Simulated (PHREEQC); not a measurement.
PHREEQC input (ion-association model, wateq4f.dat):

```
SOLUTION 1
  temp 72
  units mol/kgw
  pH 7 charge
  S(6) 0.24493
  Fe(2) 0.0048
  Cl 0.0042
  Ca 0.0021
  Na 0.48
END
```

Output (species under 1e-10 mol/kgw left out):

```
Initial solution 1.

-----------------------------Solution composition------------------------------

	Elements           Molality       Moles

	Ca                2.100e-03   2.100e-03
	Cl                4.200e-03   4.200e-03
	Fe(2)             4.800e-03   4.800e-03
	Na                4.800e-01   4.800e-01
	S(6)              2.449e-01   2.449e-01

----------------------------Description of solution----------------------------

                                       pH  =   4.773      Charge balance
                                       pe  =   4.000
                        Activity of water  =   0.989
                 Ionic strength (mol/kgw)  =   5.769e-01
                       Mass of water (kg)  =   1.000e+00
                 Total alkalinity (eq/kg)  =  -2.600e-04
                       Temperature (°C)  =  72.00
                  Electrical balance (eq)  =   1.665e-16
 Percent error, 100*(Cat-|An|)/(Cat+|An|)  =   0.00
                               Iterations  =   7
                                  Total H  = 1.110127e+02
                                  Total O  = 5.648594e+01

----------------------------Distribution of species----------------------------

                                               Log       Log       Log    mole V
   Species          Molality    Activity  Molality  Activity     Gamma  cm³/mol

   H+              2.268e-05   1.685e-05    -4.644    -4.773    -0.129      0.00
   OH-             1.670e-08   9.954e-09    -7.777    -8.002    -0.225     (0)
   H2O             5.551e+01   9.888e-01     1.744    -0.005     0.000     18.45
Ca            2.100e-03
   CaSO4           1.289e-03   1.472e-03    -2.890    -2.832     0.058     (0)
   Ca+2            8.108e-04   1.805e-04    -3.091    -3.743    -0.652     (0)
   CaHSO4+         4.538e-07   3.250e-07    -6.343    -6.488    -0.145     (0)
Cl            4.200e-03
   Cl-             4.198e-03   2.553e-03    -2.377    -2.593    -0.216     (0)
   FeCl+           1.877e-06   1.221e-06    -5.727    -5.913    -0.187     (0)
Fe(2)         4.800e-03
   FeSO4           3.169e-03   3.619e-03    -2.499    -2.441     0.058     (0)
   Fe+2            1.628e-03   3.464e-04    -2.788    -3.460    -0.672     (0)
   FeCl+           1.877e-06   1.221e-06    -5.727    -5.913    -0.187     (0)
   FeHSO4+         8.708e-07   6.236e-07    -6.060    -6.205    -0.145     (0)
   FeOH+           2.054e-07   1.336e-07    -6.687    -6.874    -0.187     (0)
Na            4.800e-01
   Na+             4.047e-01   2.753e-01    -0.393    -0.560    -0.167     (0)
   NaSO4-          7.535e-02   4.992e-02    -1.123    -1.302    -0.179     (0)
S(6)          2.449e-01
   SO4-2           1.649e-01   2.796e-02    -0.783    -1.553    -0.771     (0)
   NaSO4-          7.535e-02   4.992e-02    -1.123    -1.302    -0.179     (0)
   FeSO4           3.169e-03   3.619e-03    -2.499    -2.441     0.058     (0)
   CaSO4           1.289e-03   1.472e-03    -2.890    -2.832     0.058     (0)
   HSO4-           2.362e-04   1.497e-04    -3.627    -3.825    -0.198     (0)
   FeHSO4+         8.708e-07   6.236e-07    -6.060    -6.205    -0.145     (0)
   CaHSO4+         4.538e-07   3.250e-07    -6.343    -6.488    -0.145     (0)

------------------------------Saturation indices-------------------------------

  Phase               SI** log IAP   log K(345 K,   1 atm)

  Gypsum           -0.60     -5.31   -4.70  CaSO4:2H2O
  H2(g)           -17.55    -20.87   -3.33  H2
  H2O(g)           -0.46     -0.00    0.46  H2O
  Halite           -4.83     -3.15    1.67  NaCl
  Melanterite      -3.26     -5.05   -1.79  FeSO4:7H2O
  Mirabilite       -3.50     -2.72    0.78  Na2SO4:10H2O
  O2(g)           -34.45    -37.54   -3.09  O2
  Portlandite     -13.91      5.79   19.71  Ca(OH)2
  Thenardite       -2.44     -2.67   -0.24  Na2SO4

**For a gas, SI = log10(fugacity). Fugacity = pressure * phi / 1 atm.
  For ideal gases, phi = 1.
```

This is a speciation only: nothing precipitates in the calculation. Species that the database lacks are ignored. Away from 25 °C the constants follow the database's enthalpies or fits; those with neither stay at their 25 °C values. Rows of some solids may be left out of the saturation table. The pe isn't typed and stays at its default of 4, so the indices of metals, sulfur and redox gases mean little. Solids whose constants lack an enthalpy keep their 25 °C log K in the table.
